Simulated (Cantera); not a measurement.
An adiabatic, constant-pressure homogeneous reactor starts with C₂H₄ : O₂ : N₂ = 1 : 2.73 : 10.3 (molar parts), equivalence ratio 1.1, at 1000 K and 9.87 atm. Integrator tolerance rtol = 1e-08.

Computed with Cantera and GRI-Mech 3.0 (53 species, 325 reactions). GRI-Mech 3.0 was tuned for natural gas; its chemistry of ethylene as a main component is partial and can be far from experiment.

| quantity | before | after |
|---|---|---|
| time of steepest temperature rise | 78.0 ms | 0.176 s |
| temperature at 0.700 s | 2800 K | 2732 K |
| equilibrium temperature | 2800 K | 2732 K |
| x(C₂H₄) at 0.700 s | <1e-12 (gas-phase equilibrium <1e-12) | <1e-12 (gas-phase equilibrium <1e-12) |
| x(O₂) at 0.700 s | 0.00671 (gas-phase equilibrium 0.00671) | 0.00918 (gas-phase equilibrium 0.00918) |
| x(H₂) at 0.700 s | 0.0103 (gas-phase equilibrium 0.0103) | 0.0119 (gas-phase equilibrium 0.0119) |
| x(NO₂) at 0.700 s | 2.37e-6 (gas-phase equilibrium 2.37e-6) | 1.70e-6 (gas-phase equilibrium 1.70e-6) |
| x(H₂O₂) at 0.700 s | 3.95e-7 (gas-phase equilibrium 3.95e-7) | 2.17e-7 (gas-phase equilibrium 2.17e-7) |
| x(CH₂CO) at 0.700 s | <1e-12 (gas-phase equilibrium <1e-12) | <1e-12 (gas-phase equilibrium <1e-12) |
| x(N₂O) at 0.700 s | 1.05e-6 (gas-phase equilibrium 1.05e-6) | 6.03e-7 (gas-phase equilibrium 6.03e-7) |

Task: Which change was made?
A. initial temperature 1000 to 975 K
B. pressure from 9.87 atm to 2.96 atm
C. constant volume in place of constant pressure
D. initial temperature 1000 to 1025 K

Result: B, pressure from 9.87 atm to 2.96 atm
